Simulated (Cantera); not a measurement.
Input: 1 mol CHF₃, 0.54 mol Si, 0.47 mol H₂, equilibrated at 650 K and 36.0 Pa.

Cantera equilibrium calculation (NASA polynomials, part measured and part estimated; ideal gas, pure solids and liquids). Candidate condensed phases: C, C₆H₆, C₇H₈, C₈H₁₈, Si, SiC; 113 gas species. Kinetics and transport are ignored.

Base state: HF 0.436, H₂ 0.284, SiF₄ 0.280, CH₄ 0.000754 (mole fractions); condensed: C(graphite).

What changes in the equilibrium state with this change: H₂ from 0.47 to 1 mol?


```json
[
 {"species": "H₂", "before": "0.284", "after": "0.436"},
 {"species": "HF", "before": "0.436", "after": "0.342"},
 {"species": "SiF₄", "before": "0.280", "after": "0.220"},
 {"species": "CH₄", "before": "0.000754", "after": "0.00178"},
 {"species": "C(graphite), mol", "before": "0.999", "after": "0.996"}
]
```

What changes in the equilibrium state with this change: CHF₃ replaced by C₂F₆?


```csv
species,before,after
HF,0.436,0.426
CF₄,<1e-9,0.329
SiF₄,0.280,0.245
H₂,0.284,<1e-9
CH₄,0.000754,<1e-9
"C(graphite), mol",0.999,1.27
```
The feed counts by its element totals alone. Condensed phases not in the tables: fluorocarbon polymer. Gases not in the tables: C₂F₆ and larger saturated fluorocarbons.
